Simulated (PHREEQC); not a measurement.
Part of a PHREEQC output (ion-association model, phreeqc.dat) (species under 1e-09 mol/kgw left out):

```
Initial solution 1.

-----------------------------Solution composition------------------------------

	Elements           Molality       Moles

	Cl                3.200e-03   3.200e-03
	F                 1.640e-04   1.640e-04
	Fe(2)             2.400e-04   2.400e-04
	Mg                3.400e-05   3.400e-05
	Na                3.364e-03   3.364e-03
	S(6)              2.740e-04   2.740e-04

----------------------------Description of solution----------------------------

                                       pH  =   6.635      Charge balance
                                       pe  =   4.000
    Specific Conductance (µS/cm,  25°C)  = 464
                        Density (g/cm³)  =   0.99723
                               Volume (L)  =   1.00302
                        Activity of water  =   1.000
                 Ionic strength (mol/kgw)  =   4.421e-03
                       Mass of water (kg)  =   1.000e+00
                 Total alkalinity (eq/kg)  =   2.005e-17
                       Temperature (°C)  =  25.00
                  Electrical balance (eq)  =  -8.523e-16
 Percent error, 100*(Cat-|An|)/(Cat+|An|)  =  -0.00
                               Iterations  =   4
                                  Total H  = 1.110124e+02
                                  Total O  = 5.550731e+01

----------------------------Distribution of species----------------------------

                                               Log       Log       Log    mole V
   Species          Molality    Activity  Molality  Activity     Gamma  cm³/mol

   H+              2.476e-07   2.320e-07    -6.606    -6.635    -0.028      0.00
   OH-             4.690e-08   4.362e-08    -7.329    -7.360    -0.032     -4.07
   H2O             5.551e+01   9.999e-01     1.744    -0.000     0.000     18.07
Cl            3.200e-03
   Cl-             3.199e-03   2.976e-03    -2.495    -2.526    -0.031     18.11
   FeCl+           7.785e-07   7.246e-07    -6.109    -6.140    -0.031     (0)
F             1.640e-04
   F-              1.631e-04   1.517e-04    -3.787    -3.819    -0.032     -1.28
   FeF+            2.874e-07   2.676e-07    -6.541    -6.573    -0.031     (0)
   NaF             2.730e-07   2.733e-07    -6.564    -6.563     0.000      7.26
   MgF+            2.659e-07   2.476e-07    -6.575    -6.606    -0.031    -10.54
   HF              5.273e-08   5.278e-08    -7.278    -7.277     0.000     12.50
Fe(2)         2.400e-04
   Fe+2            2.325e-04   1.764e-04    -3.634    -3.754    -0.120    -22.02
   FeSO4           6.222e-06   6.228e-06    -5.206    -5.206     0.000     18.97
   FeCl+           7.785e-07   7.246e-07    -6.109    -6.140    -0.031     (0)
   FeF+            2.874e-07   2.676e-07    -6.541    -6.573    -0.031     (0)
   FeOH+           2.579e-07   2.404e-07    -6.589    -6.619    -0.031     (0)
Mg            3.400e-05
   Mg+2            3.258e-05   2.471e-05    -4.487    -4.607    -0.120    -21.71
   MgSO4           1.149e-06   1.150e-06    -5.940    -5.939     0.000      5.84
   MgF+            2.659e-07   2.476e-07    -6.575    -6.606    -0.031    -10.54
Na            3.364e-03
   Na+             3.360e-03   3.131e-03    -2.474    -2.504    -0.031     -1.43
   NaSO4-          3.341e-06   3.116e-06    -5.476    -5.506    -0.030     14.03
   NaF             2.730e-07   2.733e-07    -6.564    -6.563     0.000      7.26
S(6)          2.740e-04
   SO4-2           2.633e-04   1.986e-04    -3.580    -3.702    -0.122     14.64
   FeSO4           6.222e-06   6.228e-06    -5.206    -5.206     0.000     18.97
   NaSO4-          3.341e-06   3.116e-06    -5.476    -5.506    -0.030     14.03
   MgSO4           1.149e-06   1.150e-06    -5.940    -5.939     0.000      5.84
   HSO4-           4.812e-09   4.479e-09    -8.318    -8.349    -0.031     40.31

------------------------------Saturation indices-------------------------------

  Phase               SI** log IAP   log K(298 K,   1 atm)

  H2(g)           -21.32    -24.42   -3.10  H2
  H2O(g)           -1.50     -0.00    1.50  H2O
  Halite           -6.60     -5.03    1.57  NaCl
  Melanterite      -5.25     -7.46   -2.21  FeSO4:7H2O
  O2(g)           -40.65    -43.54   -2.89  O2

**For a gas, SI = log10(fugacity). Fugacity = pressure * phi / 1 atm.
  For ideal gases, phi = 1.
```

### Question
What share of the Mg does its main species hold, and what mean charge does dissolved Mg carry?

### Answer
Mg+2 holds 96 % of the Mg; over all its species the charge per Mg is 1.92.

This is a speciation only: nothing precipitates in the calculation. Fluoro complexes past AlF4- and FeF3 are missing from the database. Rows of some solids may be left out of the saturation table. The pe isn't typed and stays at its default of 4, so the indices of metals, sulfur and redox gases mean little.
